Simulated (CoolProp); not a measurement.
A single-stage vapour-compression cycle with the fluid: evaporating at 229.15 K (dew point), condensing at 282.15 K (bubble point), superheat 2 K, subcooling 8 K, compressor efficiency 0.85, no pressure losses. The same conditions are run with several fluids, on thermodynamics alone (safety and materials aside).

Values from CoolProp's reference Helmholtz-energy equation of state of each fluid (C3F8 (R218): Lemmon 2006; R1234ze(E): Thol 2016; nitrous oxide: Lemmon 2006; ammonia: Gao 2020; R1234yf: Lemmon 2022; chlorine: Thol 2021).

```json
[
 {"fluid": "C3F8 (R218)", "cooling COP": "2.72", "pressure ratio": "7.61", "discharge temperature (K)": "282.1", "refrigerating effect (kJ/kg)": "63.5", "volumetric capacity (kJ/m³)": "468"},
 {"fluid": "R1234ze(E)", "cooling COP": "3.12", "pressure ratio": "10.1", "discharge temperature (K)": "296.9", "refrigerating effect (kJ/kg)": "153", "volumetric capacity (kJ/m³)": "273"},
 {"fluid": "nitrous oxide", "cooling COP": "2.72", "pressure ratio": "4.81", "discharge temperature (K)": "346.9", "refrigerating effect (kJ/kg)": "230", "volumetric capacity (kJ/m³)": "4810"},
 {"fluid": "ammonia", "cooling COP": "2.97", "pressure ratio": "10.3", "discharge temperature (K)": "421.3", "refrigerating effect (kJ/kg)": "1200", "volumetric capacity (kJ/m³)": "624"},
 {"fluid": "R1234yf", "cooling COP": "3.06", "pressure ratio": "8.32", "discharge temperature (K)": "292.4", "refrigerating effect (kJ/kg)": "134", "volumetric capacity (kJ/m³)": "417"},
 {"fluid": "chlorine", "cooling COP": "3.02", "pressure ratio": "7.69", "discharge temperature (K)": "407.1", "refrigerating effect (kJ/kg)": "251", "volumetric capacity (kJ/m³)": "600"}
]
```

The compression ends wet for: C3F8 (R218).
